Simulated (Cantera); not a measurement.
A freely propagating, adiabatic, planar premixed flame of C2H6 : O2 : N2 = 1 : 2.92 : 11 (molar parts), unburnt at 550 K and 0.132 atm; multicomponent transport, grid criteria slope 0.08 and curve 0.16, no radiation.

Model: GRI-Mech 3.0 (53 species, 325 reactions), integrated in Cantera. Burning velocities carry a grid error of a few per cent, more on coarse grids.

x: mole fraction of selected species; z is measured from the peak of heat release.

```
z (mm)  T (K)  u (m/s)   x C2H6     x O2  x CH2O     x NO    x C2H4       x H
------  -----  -------  -------  -------  ------  -------  --------  --------
-5.76     550     1.44   0.0669    0.195     ___    <1e-8   2.65e-7     <1e-8
-3.84     552     1.45   0.0667    0.195     ___    <1e-8   4.98e-6     <1e-8
-2.88     558     1.47   0.0664    0.193     ___  2.11e-8   3.32e-5   1.30e-7
-1.92     612     1.63   0.0647    0.187     ___  2.12e-7  0.000396   2.61e-6
-0.959   1016     2.80   0.0467    0.150     ___  2.65e-6   0.00402  0.000123
-0.480   1431     4.06   0.0188    0.105     ___  6.65e-6   0.00680   0.00118
0        1805     5.23  0.00125   0.0574     ___  1.43e-5   0.00310   0.00580
0.480    1970     5.74  7.63e-6   0.0287     ___  2.58e-5  0.000241    0.0115
0.959    2009     5.84  1.07e-8   0.0167     ___  3.52e-5   6.92e-6    0.0151
1.92     2027     5.87    <1e-8   0.0104     ___  4.32e-5     <1e-8    0.0176
3.84     2040     5.89    <1e-8  0.00878   <1e-8  4.71e-5     <1e-8    0.0181
7.67     2056     5.92    <1e-8  0.00823   <1e-8  5.13e-5     <1e-8    0.0173
15.3     2081     5.98    <1e-8  0.00759   <1e-8  5.96e-5     <1e-8    0.0157
```

Q: Some entries are withheld; supply them.

A: 
- -5.76, x CH2O: 1.34e-7
- -3.84, x CH2O: 2.50e-6
- -2.88, x CH2O: 1.65e-5
- -1.92, x CH2O: 0.000192
- -0.959, x CH2O: 0.00177
- -0.480, x CH2O: 0.00211
- 0, x CH2O: 0.000930
- 0.480, x CH2O: 0.000161
- 0.959, x CH2O: 1.44e-5
- 1.92, x CH2O: 7.44e-8
